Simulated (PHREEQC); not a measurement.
Na2SO4 is added in steps, without added water, to 1 kg of water holding 0.0014 mol/kgw H3PO4, 8.3e-05 mol/kgw HF and 2.4e-06 mol/kgw H4SiO4, at 25 °C. Oxygen alone is held at its pressure in air (log pO2 = -0.68). The system is closed to CO2. The run lets Chalcedony, Mirabilite precipitate or redissolve, and no other solid.

Base run: PHREEQC, ion-association model, wateq4f.dat. Each further column changes one thing. The table gives HSO4- (mol/kgw).

```json
[
 {"Na2SO4 added (mol)": "0", "base": "0", "H4SiO4 left out": "0", "temperature from 25 to 20 °C": "0", "H3PO4 from 0.0014 to 0.0021 mol/kgw": "0", "no solid may form": "0"},
 {"Na2SO4 added (mol)": "0.0003281", "base": "2.87e-5", "H4SiO4 left out": "2.87e-5", "temperature from 25 to 20 °C": "2.63e-5", "H3PO4 from 0.0014 to 0.0021 mol/kgw": "3.84e-5", "no solid may form": "2.87e-5"},
 {"Na2SO4 added (mol)": "0.0007219", "base": "5.96e-5", "H4SiO4 left out": "5.96e-5", "temperature from 25 to 20 °C": "5.47e-5", "H3PO4 from 0.0014 to 0.0021 mol/kgw": "8.02e-5", "no solid may form": "5.96e-5"},
 {"Na2SO4 added (mol)": "0.00105", "base": "8.30e-5", "H4SiO4 left out": "8.30e-5", "temperature from 25 to 20 °C": "7.63e-5", "H3PO4 from 0.0014 to 0.0021 mol/kgw": "0.000112", "no solid may form": "8.30e-5"},
 {"Na2SO4 added (mol)": "0.001378", "base": "0.000105", "H4SiO4 left out": "0.000105", "temperature from 25 to 20 °C": "9.64e-5", "H3PO4 from 0.0014 to 0.0021 mol/kgw": "0.000142", "no solid may form": "0.000105"},
 {"Na2SO4 added (mol)": "0.001772", "base": "0.000129", "H4SiO4 left out": "0.000129", "temperature from 25 to 20 °C": "0.000119", "H3PO4 from 0.0014 to 0.0021 mol/kgw": "0.000176", "no solid may form": "0.000129"},
 {"Na2SO4 added (mol)": "0.0021", "base": "0.000148", "H4SiO4 left out": "0.000148", "temperature from 25 to 20 °C": "0.000137", "H3PO4 from 0.0014 to 0.0021 mol/kgw": "0.000203", "no solid may form": "0.000148"}
]
```

H3PO4, which wateq4f.dat lacks, is added to it with the constant of phreeqc.dat. SiF6-2 is the database's only silicon fluoride. Solids allowed in the column 'H4SiO4 left out': Mirabilite.
